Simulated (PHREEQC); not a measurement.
Part of a PHREEQC output (ion-association model, wateq4f.dat) (species under 1e-09 mol/kgw left out):

```
Initial solution 1.

-----------------------------Solution composition------------------------------

	Elements           Molality       Moles

	B                 2.200e-02   2.200e-02
	F                 3.480e-03   3.480e-03
	N(-3)             1.160e-03   1.160e-03
	Si                5.800e-04   5.800e-04

----------------------------Description of solution----------------------------

                                       pH  =   3.357      Charge balance
                                       pe  =   4.000
                        Activity of water  =   1.000
                 Ionic strength (mol/kgw)  =   1.635e-03
                       Mass of water (kg)  =   1.000e+00
                 Total alkalinity (eq/kg)  =  -2.320e-03
                       Temperature (°C)  =  25.00
                  Electrical balance (eq)  =   1.795e-14
 Percent error, 100*(Cat-|An|)/(Cat+|An|)  =   0.00
                               Iterations  =  13
                                  Total H  = 1.110851e+02
                                  Total O  = 5.557325e+01

----------------------------Distribution of species----------------------------

                                               Log       Log       Log    mole V
   Species          Molality    Activity  Molality  Activity     Gamma  cm³/mol

   H+              4.586e-04   4.396e-04    -3.339    -3.357    -0.018      0.00
   H2O             5.551e+01   9.996e-01     1.744    -0.000     0.000     18.07
B             2.200e-02
   H3BO3           2.133e-02   2.134e-02    -1.671    -1.671     0.000     (0)
   BF2(OH)2-       3.189e-04   3.045e-04    -3.496    -3.516    -0.020     (0)
   BF4-            2.096e-04   2.001e-04    -3.679    -3.699    -0.020     (0)
   BF3OH-          1.341e-04   1.281e-04    -3.873    -3.893    -0.020     (0)
   BF(OH)3-        7.758e-06   7.409e-06    -5.110    -5.130    -0.020     (0)
   H2BO3-          2.925e-08   2.793e-08    -7.534    -7.554    -0.020     (0)
F             3.480e-03
   F-              9.127e-04   8.722e-04    -3.040    -3.059    -0.020     (0)
   HF              5.748e-04   5.750e-04    -3.240    -3.240     0.000     (0)
   BF2(OH)2-       3.189e-04   3.045e-04    -3.496    -3.516    -0.020     (0)
   BF4-            2.096e-04   2.001e-04    -3.679    -3.699    -0.020     (0)
   BF3OH-          1.341e-04   1.281e-04    -3.873    -3.893    -0.020     (0)
   SiF6-2          1.678e-05   1.404e-05    -4.775    -4.852    -0.077     (0)
   BF(OH)3-        7.758e-06   7.409e-06    -5.110    -5.130    -0.020     (0)
   HF2-            2.014e-06   1.924e-06    -5.696    -5.716    -0.020     (0)
   H2F2            8.613e-07   8.616e-07    -6.065    -6.065     0.000     (0)
N(-3)         1.160e-03
   NH4+            1.160e-03   1.109e-03    -2.936    -2.955    -0.020     (0)
   NH3             1.438e-09   1.438e-09    -8.842    -8.842     0.000     (0)
Si            5.800e-04
   H4SiO4          5.632e-04   5.634e-04    -3.249    -3.249     0.000     (0)
   SiF6-2          1.678e-05   1.404e-05    -4.775    -4.852    -0.077     (0)

------------------------------Saturation indices-------------------------------

  Phase               SI** log IAP   log K(298 K,   1 atm)

  Chalcedony        0.30     -3.25   -3.55  SiO2
  Cristobalite      0.34     -3.25   -3.59  SiO2
  H2(g)           -14.71    -17.86   -3.15  H2
  H2O(g)           -1.51     -0.00    1.51  H2O
  NH3(g)          -10.61     -8.84    1.77  NH3
  O2(g)           -53.76    -56.65   -2.89  O2
  Quartz            0.73     -3.25   -3.98  SiO2
  Silicagel        -0.23     -3.25   -3.02  SiO2
  SiO2(a)          -0.54     -3.25   -2.71  SiO2

**For a gas, SI = log10(fugacity). Fugacity = pressure * phi / 1 atm.
  For ideal gases, phi = 1.
```

Task: What share of the B does its main species hold, and what mean charge does dissolved B carry?

Result: H3BO3 holds 97 % of the B; over all its species the charge per B is -0.03.

Precipitation was switched off in this run. The solution is supersaturated, for example in Quartz (slow to form), Chalcedony (slow to form), so a real one may precipitate; this is no full list. Species that the database lacks are ignored. SiF6-2 is the database's only silicon fluoride. Real BF4- forms and hydrolyses slowly; the run takes it at equilibrium. Rows of some solids may be left out of the saturation table. The pe isn't typed and stays at its default of 4, so the indices of metals, sulfur and redox gases mean little.
